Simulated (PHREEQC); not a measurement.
PHREEQC input (ion-association model, wateq4f.dat):

```
SOLUTION 1
  temp 45
  units mol/kgw
  pH 7 charge
  K 0.087
END
```

Output (species under 1e-10 mol/kgw left out):

```
Initial solution 1.

-----------------------------Solution composition------------------------------

	Elements           Molality       Moles

	K                 8.700e-02   8.700e-02

----------------------------Description of solution----------------------------

                                       pH  =  12.230      Charge balance
                                       pe  =   4.000
                        Activity of water  =   0.997
                 Ionic strength (mol/kgw)  =   8.700e-02
                       Mass of water (kg)  =   1.000e+00
                 Total alkalinity (eq/kg)  =   8.700e-02
                       Temperature (°C)  =  45.00
                  Electrical balance (eq)  =  -1.932e-14
 Percent error, 100*(Cat-|An|)/(Cat+|An|)  =  -0.00
                               Iterations  =   6
                                  Total H  = 1.110994e+02
                                  Total O  = 5.559322e+01

----------------------------Distribution of species----------------------------

                                               Log       Log       Log    mole V
   Species          Molality    Activity  Molality  Activity     Gamma  cm³/mol

   OH-             8.700e-02   6.656e-02    -1.060    -1.177    -0.116     (0)
   H2O             5.551e+01   9.970e-01     1.744    -0.001     0.000     18.19
K             8.700e-02
   K+              8.700e-02   6.677e-02    -1.060    -1.175    -0.115     (0)

------------------------------Saturation indices-------------------------------

  Phase               SI** log IAP   log K(318 K,   1 atm)

  H2(g)           -32.46    -35.69   -3.23  H2
  H2O(g)           -1.03     -0.00    1.03  H2O
  O2(g)           -11.94    -14.95   -3.01  O2

**For a gas, SI = log10(fugacity). Fugacity = pressure * phi / 1 atm.
  For ideal gases, phi = 1.
```

Precipitation was switched off in this run. Away from 25 °C the constants follow the database's enthalpies or fits; those with neither stay at their 25 °C values. Rows of some solids may be left out of the saturation table. The pe isn't typed and stays at its default of 4, so the indices of metals, sulfur and redox gases mean little. Solids whose constants lack an enthalpy keep their 25 °C log K in the table.
